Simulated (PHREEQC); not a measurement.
PHREEQC input (ion-association model, phreeqc.dat):

```
SOLUTION 1
  temp 25
  units mol/kgw
  pH 7 charge
  Cl 0.166
  Zn 0.083
  S(6) 0.06225
  Na 0.124
  Mn(2) 0.00025
END
```

Output (species under 1e-10 mol/kgw left out):

```
Initial solution 1.

-----------------------------Solution composition------------------------------

	Elements           Molality       Moles

	Cl                1.660e-01   1.660e-01
	Mn(2)             2.500e-04   2.500e-04
	Na                1.240e-01   1.240e-01
	S(6)              6.225e-02   6.225e-02
	Zn                8.300e-02   8.300e-02

----------------------------Description of solution----------------------------

                                       pH  =   5.272      Charge balance
                                       pe  =   4.000
    Specific Conductance (µS/cm,  25°C)  = 19518
                        Density (g/cm³)  =   1.01460
                               Volume (L)  =   1.00548
                        Activity of water  =   0.993
                 Ionic strength (mol/kgw)  =   3.153e-01
                       Mass of water (kg)  =   1.000e+00
                 Total alkalinity (eq/kg)  =  -5.116e-17
                       Temperature (°C)  =  25.00
                  Electrical balance (eq)  =   8.229e-15
 Percent error, 100*(Cat-|An|)/(Cat+|An|)  =   0.00
                               Iterations  =   9
                                  Total H  = 1.110125e+02
                                  Total O  = 5.575523e+01

----------------------------Distribution of species----------------------------

                                               Log       Log       Log    mole V
   Species          Molality    Activity  Molality  Activity     Gamma  cm³/mol

   H+              6.856e-06   5.351e-06    -5.164    -5.272    -0.108      0.00
   OH-             2.805e-09   1.879e-09    -8.552    -8.726    -0.174     -3.26
   H2O             5.551e+01   9.933e-01     1.744    -0.003     0.000     18.07
Cl            1.660e-01
   Cl-             1.592e-01   1.086e-01    -0.798    -0.964    -0.166     18.56
   ZnCl+           5.642e-03   3.860e-03    -2.249    -2.413    -0.165    -14.74
   ZnCl2           4.083e-04   4.390e-04    -3.389    -3.358     0.032    102.03
   ZnCl3-          7.818e-05   5.349e-05    -4.107    -4.272    -0.165     15.04
   MnCl+           2.934e-05   2.082e-05    -4.533    -4.681    -0.149     -2.84
   ZnCl4-2         1.148e-05   2.912e-06    -4.940    -5.536    -0.596    148.18
   ZnOHCl          8.199e-06   8.817e-06    -5.086    -5.055     0.032     (0)
   MnCl2           9.180e-07   9.871e-07    -6.037    -6.006     0.032     85.89
   MnCl3-          4.161e-08   2.952e-08    -7.381    -7.530    -0.149     44.64
Mn(2)         2.500e-04
   Mn+2            1.646e-04   4.706e-05    -3.784    -4.327    -0.544    -17.11
   MnSO4           5.510e-05   5.925e-05    -4.259    -4.227     0.032     22.54
   MnCl+           2.934e-05   2.082e-05    -4.533    -4.681    -0.149     -2.84
   MnCl2           9.180e-07   9.871e-07    -6.037    -6.006     0.032     85.89
   MnCl3-          4.161e-08   2.952e-08    -7.381    -7.530    -0.149     44.64
   MnOH+           3.165e-10   2.246e-10    -9.500    -9.649    -0.149     (0)
Na            1.240e-01
   Na+             1.197e-01   8.720e-02    -0.922    -1.059    -0.138     -0.80
   NaSO4-          4.305e-03   3.094e-03    -2.366    -2.509    -0.143     18.66
S(6)          6.225e-02
   SO4-2           2.874e-02   7.079e-03    -1.541    -2.150    -0.609     16.51
   ZnSO4           2.038e-02   2.192e-02    -1.691    -1.659     0.032     21.71
   Zn(SO4)2-2      4.380e-03   1.261e-03    -2.359    -2.899    -0.541     -8.80
   NaSO4-          4.305e-03   3.094e-03    -2.366    -2.509    -0.143     18.66
   MnSO4           5.510e-05   5.925e-05    -4.259    -4.227     0.032     22.54
   HSO4-           5.027e-06   3.683e-06    -5.299    -5.434    -0.135     40.75
Zn            8.300e-02
   Zn+2            5.209e-02   1.321e-02    -1.283    -1.879    -0.596    -24.35
   ZnSO4           2.038e-02   2.192e-02    -1.691    -1.659     0.032     21.71
   ZnCl+           5.642e-03   3.860e-03    -2.249    -2.413    -0.165    -14.74
   Zn(SO4)2-2      4.380e-03   1.261e-03    -2.359    -2.899    -0.541     -8.80
   ZnCl2           4.083e-04   4.390e-04    -3.389    -3.358     0.032    102.03
   ZnCl3-          7.818e-05   5.349e-05    -4.107    -4.272    -0.165     15.04
   ZnCl4-2         1.148e-05   2.912e-06    -4.940    -5.536    -0.596    148.18
   ZnOHCl          8.199e-06   8.817e-06    -5.086    -5.055     0.032     (0)
   ZnOH+           3.670e-06   2.688e-06    -5.435    -5.571    -0.135     (0)
   Zn(OH)2         5.329e-09   5.730e-09    -8.273    -8.242     0.032     (0)

------------------------------Saturation indices-------------------------------

  Phase               SI** log IAP   log K(298 K,   1 atm)

  H2(g)           -18.59    -21.69   -3.10  H2
  H2O(g)           -1.51     -0.00    1.50  H2O
  Halite           -3.59     -2.02    1.57  NaCl
  Hausmannite     -23.85     37.18   61.03  Mn3O4
  Manganite        -9.86     15.48   25.34  MnOOH
  O2(g)           -46.11    -49.00   -2.89  O2
  Pyrochroite      -8.99      6.21   15.20  Mn(OH)2
  Pyrolusite      -16.63     24.75   41.38  MnO2:H2O
  Zn(OH)2(e)       -2.84      8.66   11.50  Zn(OH)2

**For a gas, SI = log10(fugacity). Fugacity = pressure * phi / 1 atm.
  For ideal gases, phi = 1.
```

This is a speciation only: nothing precipitates in the calculation. Rows of some solids may be left out of the saturation table. The pe isn't typed and stays at its default of 4, so the indices of metals, sulfur and redox gases mean little. The printed conductance leaves out ions that have no diffusion coefficient in the database.
